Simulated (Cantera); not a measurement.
Mixture: C₂H₄ : O₂ : N₂ = 1 : 5.26 : 19.8 (molar parts), at 1.01 bar, adiabatic and at constant volume. Ignition delay is the time to a rise of 400 K.

Computed with Cantera and GRI-Mech 3.0 (53 species, 325 reactions). GRI-Mech 3.0 was tuned for natural gas; its chemistry of ethylene as a main component is partial and can be far from experiment. Where the delays flatten at high temperature, the 400 K rule measures the pace of heat release, not the induction time.

Question: What does this change do: C2H4 1 to 2.3 parts?

Answer: 
```json
[
 {"quantity": "delay at 1323 K", "before": "93.6 µs", "after": "79.9 µs"},
 {"quantity": "delay at 1423 K", "before": "52.2 µs", "after": "40.5 µs"},
 {"quantity": "delay at 1523 K", "before": "33.5 µs", "after": "25.2 µs"},
 {"quantity": "delay at 1623 K", "before": "23.3 µs", "after": "17.3 µs"},
 {"quantity": "apparent activation energy between 1573 and 1673 K", "before": "73 kJ/mol", "after": "75 kJ/mol"}
]
```

Question: What does this change do: 0.24 parts H2 added?

Answer: 
```csv
quantity,before,after
delay at 1323 K,93.6 µs,62.9 µs
delay at 1423 K,52.2 µs,38.1 µs
delay at 1523 K,33.5 µs,26.1 µs
delay at 1623 K,23.3 µs,19.1 µs
apparent activation energy between 1573 and 1673 K,73 kJ/mol,64 kJ/mol
```

Question: What does this change do: C2H4 1 to 1.6 parts?

Answer: 
```json
[
 {"quantity": "delay at 1323 K", "before": "93.6 µs", "after": "83.7 µs"},
 {"quantity": "delay at 1423 K", "before": "52.2 µs", "after": "44.5 µs"},
 {"quantity": "delay at 1523 K", "before": "33.5 µs", "after": "28.0 µs"},
 {"quantity": "delay at 1623 K", "before": "23.3 µs", "after": "19.4 µs"},
 {"quantity": "apparent activation energy between 1573 and 1673 K", "before": "73 kJ/mol", "after": "74 kJ/mol"}
]
```
